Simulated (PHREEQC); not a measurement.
Part of a PHREEQC output (ion-association model, wateq4f.dat) (species under 1e-09 mol/kgw left out):

```
Initial solution 1.

-----------------------------Solution composition------------------------------

	Elements           Molality       Moles

	As(5)             1.800e-03   1.800e-03
	Ni                6.800e-03   6.800e-03
	S(6)              1.310e-02   1.310e-02

----------------------------Description of solution----------------------------

                                       pH  =   2.121      Charge balance
                                       pe  =   4.000
                        Activity of water  =   1.000
                 Ionic strength (mol/kgw)  =   2.992e-02
                       Mass of water (kg)  =   1.000e+00
                 Total alkalinity (eq/kg)  =  -1.440e-02
                       Temperature (°C)  =  44.00
                  Electrical balance (eq)  =  -8.874e-13
 Percent error, 100*(Cat-|An|)/(Cat+|An|)  =  -0.00
                               Iterations  =   9
                                  Total H  = 1.110304e+02
                                  Total O  = 5.556582e+01

----------------------------Distribution of species----------------------------

                                               Log       Log       Log    mole V
   Species          Molality    Activity  Molality  Activity     Gamma  cm³/mol

   H+              8.700e-03   7.573e-03    -2.060    -2.121    -0.060      0.00
   H2O             5.551e+01   9.995e-01     1.744    -0.000     0.000     18.19
As(5)         1.800e-03
   H3AsO4          1.081e-03   1.089e-03    -2.966    -2.963     0.003     (0)
   H2AsO4-         7.188e-04   6.074e-04    -3.143    -3.217    -0.073     (0)
   HAsO4-2         1.176e-08   5.998e-09    -7.929    -8.222    -0.293     (0)
Ni            6.800e-03
   Ni+2            4.885e-03   2.490e-03    -2.311    -2.604    -0.293     (0)
   NiSO4           1.915e-03   1.928e-03    -2.718    -2.715     0.003     (0)
   Ni(SO4)2-2      5.929e-07   3.023e-07    -6.227    -6.520    -0.293     (0)
S(6)          1.310e-02
   SO4-2           6.566e-03   3.405e-03    -2.183    -2.468    -0.285     (0)
   HSO4-           4.619e-03   3.908e-03    -2.335    -2.408    -0.073     (0)
   NiSO4           1.915e-03   1.928e-03    -2.718    -2.715     0.003     (0)
   Ni(SO4)2-2      5.929e-07   3.023e-07    -6.227    -6.520    -0.293     (0)

------------------------------Saturation indices-------------------------------

  Phase               SI** log IAP   log K(317 K,   1 atm)

  As2O5(cr)       -13.82     -5.93    7.90  As2O5
  Bunsenite        -9.76      1.64   11.40  NiO
  H2(g)           -12.24    -15.47   -3.23  H2
  H2O(g)           -1.05     -0.00    1.05  H2O
  Morenosite       -2.84     -5.07   -2.23  NiSO4:7H2O
  Ni(OH)2         -10.50      1.64   12.14  Ni(OH)2
  Ni3(AsO4)2:8H2O -17.42    -42.93  -25.51  Ni3(AsO4)2:8H2O
  Ni4(OH)6SO4     -32.16     -0.16   32.00  Ni4(OH)6SO4
  O2(g)           -52.67    -55.68   -3.00  O2
  Retgersite       -3.08     -5.07   -1.99  NiSO4:6H2O

**For a gas, SI = log10(fugacity). Fugacity = pressure * phi / 1 atm.
  For ideal gases, phi = 1.
```

Problem. What share of the Ni does its main species hold, and what mean charge does dissolved Ni carry?

Solution. Ni+2 holds 72 % of the Ni; over all its species the charge per Ni is 1.44.

No solid was allowed to form. Complexes and solids missing from the database can't appear. Constants without temperature data keep their 25 °C values here. The database has no arsenate complexes of Ni. Rows of some solids may be left out of the saturation table. The pe isn't typed and stays at its default of 4, so the indices of metals, sulfur and redox gases mean little. Solids whose constants lack an enthalpy keep their 25 °C log K in the table.
